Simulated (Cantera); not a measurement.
**Adiabatic ignition**

An adiabatic, constant-pressure homogeneous reactor starts with 4.74 % CH4, 1.23 % C2H6, 0.313 % C3H8, 19.7 % O2, 74.0 % N2, equivalence ratio 0.78, at 1425 K and 10.0 bar.

Cantera simulation using GRI-Mech 3.0 (53 species, 325 reactions); the numbers are that mechanism's predictions, not measurements.

| t (s) | T (K) | x CH4 | x C2H6 | x C3H8 | x H2O2 | x HCO | x C2H | x CH2CO |
|---|---|---|---|---|---|---|---|---|
| 4.00e-6 | 1425 | 0.0474 | 0.0123 | 0.00311 | 7.10e-7 | 1.91e-10 | <1e-12 | 5.83e-9 |
| 1.10e-5 | 1425 | 0.0473 | 0.0121 | 0.00303 | 7.53e-6 | 8.97e-9 | <1e-12 | 4.58e-7 |
| 3.01e-5 | 1448 | 0.0442 | 0.00935 | 0.00222 | 7.72e-5 | 7.66e-7 | 3.87e-11 | 9.40e-5 |
| 8.26e-5 | 2757 | <1e-12 | <1e-12 | <1e-12 | 1.02e-6 | 1.71e-8 | <1e-12 | <1e-12 |
| 0.000227 | 2753 | <1e-12 | <1e-12 | <1e-12 | 9.98e-7 | 1.68e-8 | <1e-12 | <1e-12 |
| 0.000622 | 2744 | <1e-12 | <1e-12 | <1e-12 | 9.55e-7 | 1.64e-8 | <1e-12 | <1e-12 |
| 0.00171 | 2738 | <1e-12 | <1e-12 | <1e-12 | 9.26e-7 | 1.61e-8 | <1e-12 | <1e-12 |
| 0.00469 | 2738 | <1e-12 | <1e-12 | <1e-12 | 9.23e-7 | 1.61e-8 | <1e-12 | <1e-12 |
| 0.0129 | 2738 | <1e-12 | <1e-12 | <1e-12 | 9.23e-7 | 1.61e-8 | <1e-12 | <1e-12 |
| 0.0353 | 2738 | <1e-12 | <1e-12 | <1e-12 | 9.23e-7 | 1.61e-8 | <1e-12 | <1e-12 |
| 0.0968 | 2738 | <1e-12 | <1e-12 | <1e-12 | 9.23e-7 | 1.61e-8 | <1e-12 | <1e-12 |
| 0.266 | 2738 | <1e-12 | <1e-12 | <1e-12 | 9.23e-7 | 1.61e-8 | <1e-12 | <1e-12 |
| 0.729 | 2738 | <1e-12 | <1e-12 | <1e-12 | 9.23e-7 | 1.61e-8 | <1e-12 | <1e-12 |
| 2.00 | 2738 | <1e-12 | <1e-12 | <1e-12 | 9.23e-7 | 1.61e-8 | <1e-12 | <1e-12 |
x: mole fraction; the columns are a selection and need not sum to one.

```
Item                                                              Result
---------------------------------  -------------------------------------
time of steepest temperature rise                                49.7 µs
temperature at 2.00 s                                             2738 K
equilibrium temperature                                           2738 K
x(CH4) at 2.00 s                   <1e-12 (gas-phase equilibrium <1e-12)
x(C2H6) at 2.00 s                  <1e-12 (gas-phase equilibrium <1e-12)
x(C3H8) at 2.00 s                  <1e-12 (gas-phase equilibrium <1e-12)
```
